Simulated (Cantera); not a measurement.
Input: 1 mol Si, 5.2 mol HBr, 0.36 mol N₂, held at 0.00133 bar.

These are equilibrium values from Cantera (NASA tables, ideal gas, pure condensed phases), not measurements of a reactor. Candidate condensed phases: Br₂, Si, Si₃N₄; 28 gas species. N₂ is the only nitrogen source here; it is nearly inert below about 1500 K, so the nitride shown seldom forms there in practice. Kinetics and transport are ignored.

Q: Which condensed phases are stable at each of these points (T (K)): 898, 948, 998, 1048, 1098, 1148, 1198, 1248, 1298, 1348, 1398?

A: 
| T (K) | condensed phases | Si condensed (%) |
|---|---|---|
| 898 | Si₃N₄(s) | 42.9 |
| 948 | Si₃N₄(s) | 43.3 |
| 998 | Si₃N₄(s) | 43.6 |
| 1048 | Si₃N₄(s) | 43.7 |
| 1098 | Si₃N₄(s) | 43.5 |
| 1148 | Si₃N₄(s) | 42.3 |
| 1198 | Si₃N₄(s) | 38.7 |
| 1248 | Si₃N₄(s) | 30.4 |
| 1298 | Si₃N₄(s) | 15.4 |
| 1348 | gas only | 0.0 |
| 1398 | gas only | 0.0 |

From 898 K to 1298 K the condensed part is Si₃N₄(s). From 1348 K to 1398 K nothing is condensed.
